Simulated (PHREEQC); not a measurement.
Part of a PHREEQC output (Pitzer model, pitzer.dat) (species under 1e-09 mol/kgw left out):

```
Initial solution 1.

-----------------------------Solution composition------------------------------

	Elements           Molality       Moles

	C(4)              2.762e-03   2.762e-03  Equilibrium with CO2(g)
	Cl                4.060e-01   4.060e-01
	Mg                8.030e-01   8.030e-01
	S(6)              7.200e-01   7.200e-01
	Sr                1.200e-01   1.200e-01

----------------------------Description of solution----------------------------

                                       pH  =   4.460      Charge balance
                                       pe  =   4.000
    Specific Conductance (µS/cm,  20°C)  = 48107
                        Density (g/cm³)  =   1.10312
                               Volume (L)  =   1.00961
                        Activity of water  =   0.975
                 Ionic strength (mol/kgw)  =   3.489e+00
                       Mass of water (kg)  =   1.000e+00
                 Total alkalinity (eq/kg)  =   1.142e-13
                       Total CO2 (mol/kg)  =   2.762e-03
                       Temperature (°C)  =  20.00
                  Electrical balance (eq)  =  -4.815e-09
 Percent error, 100*(Cat-|An|)/(Cat+|An|)  =  -0.00
                               Iterations  =  23
                         Gamma iterations  =   5
                      Osmotic coefficient  =   0.68588
                         Density of water  =   0.99820
                                  Total H  = 1.110127e+02
                                  Total O  = 5.839187e+01

----------------------------Distribution of species----------------------------

                                                    MacInnes  MacInnes
                                MacInnes       Log       Log       Log    mole V
   Species          Molality    Activity  Molality  Activity     Gamma  cm³/mol

   H+              4.766e-05   3.467e-05    -4.322    -4.460    -0.138      0.00
   OH-             1.047e-09   1.925e-10    -8.980    -9.716    -0.735      1.13
   H2O             5.551e+01   9.750e-01     1.744    -0.011     0.000     18.05
C(4)          2.762e-03
   CO2             2.630e-03   3.914e-03    -2.580    -2.407     0.173     34.19
   HCO3-           1.322e-04   4.680e-05    -3.879    -4.330    -0.451     32.21
   CO3-2           1.027e-08   5.550e-11    -7.989   -10.256    -2.267      4.87
   MgCO3           6.544e-09   6.544e-09    -8.184    -8.184     0.000    -17.08
Cl            4.060e-01
   Cl-             4.060e-01   2.299e-01    -0.391    -0.638    -0.247     19.49
Mg            8.030e-01
   Mg+2            8.030e-01   1.494e-01    -0.095    -0.826    -0.730    -18.79
   MgOH+           7.906e-09   4.184e-09    -8.102    -8.378    -0.276     (0)
   MgCO3           6.544e-09   6.544e-09    -8.184    -8.184     0.000    -17.08
S(6)          7.200e-01
   SO4-2           7.199e-01   1.699e-02    -0.143    -1.770    -1.627     23.03
   HSO4-           8.460e-05   4.889e-05    -4.073    -4.311    -0.238     41.32
Sr            1.200e-01
   Sr+2            1.200e-01   1.705e-02    -0.921    -1.768    -0.847    -14.11

------------------------------Saturation indices-------------------------------

  Phase               SI** log IAP   log K(293 K,   1 atm)

  Bischofite       -6.82     -2.17    4.65  MgCl2:6H2O
  Brucite          -9.32    -20.26  -10.94  Mg(OH)2
  Celestite         3.09     -3.54   -6.63  SrSO4
  CO2(g)           -1.00     -2.41   -1.41  CO2	 Pressure   0.1 atm, phi 0.999
  Epsomite         -0.79     -2.67   -1.89  MgSO4:7H2O
  H2O(g)           -1.64     -0.01    1.63  H2O
  Hexahydrite      -1.11     -2.66   -1.55  MgSO4:6H2O
  Kieserite        -2.42     -2.61   -0.18  MgSO4:H2O
  Leonhardite      -1.75     -2.64   -0.89  MgSO4:4H2O
  Magnesite        -3.27    -11.08   -7.82  MgCO3
  MgCl2_2H2O      -17.10     -2.12   14.98  MgCl2:2H2O
  MgCl2_4H2O       -9.23     -2.15    7.08  MgCl2:4H2O
  Pentahydrite     -1.37     -2.65   -1.28  MgSO4:5H2O

**For a gas, SI = log10(fugacity). Fugacity = pressure * phi / 1 atm.
  For ideal gases, phi = 1.
```

Problem. What share of the C does its main species hold, and what mean charge does dissolved C carry?

Solution. CO2 holds 95 % of the C; over all its species the charge per C is -0.05.

This is a speciation only: nothing precipitates in the calculation. Saturation is exceeded, for instance for Celestite; the values hold only as long as no solid forms. Species that the database lacks are ignored. In brines, pH and single-ion activities rest on the MacInnes convention. Rows of some solids may be left out of the saturation table. The pe isn't typed and stays at its default of 4, so the indices of metals, sulfur and redox gases mean little.
